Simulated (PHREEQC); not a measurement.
**Ultrapure water in contact with air or piping (model solution)**

Model water analysis in mg/L, 25 °C, pH 5.78, pe 11.2: Na 0.2; K 0.101; Ca 0.107; Mg 0.0492; Cl 0.428; S(6) as SO4 0.0864; Alkalinity as HCO3 0.412; Ba 0.0104; Pb 0.0015; O(0) (dissolved oxygen) 0.000554; Li 0.000412.

Valence states are taken as typed.

Equilibrium calculation in PHREEQC: ion-association model, phreeqc.dat.

Task: Give the saturation index SI = log(IAP/K) of Cerussite (PbCO3), Barite (BaSO4), Pb(OH)2 (Pb(OH)2), before anything precipitates. Which could form?

Result: Cerussite -4.66; Barite -3.35; Pb(OH)2 -4.75. All of them are undersaturated. (pH 5.78.)
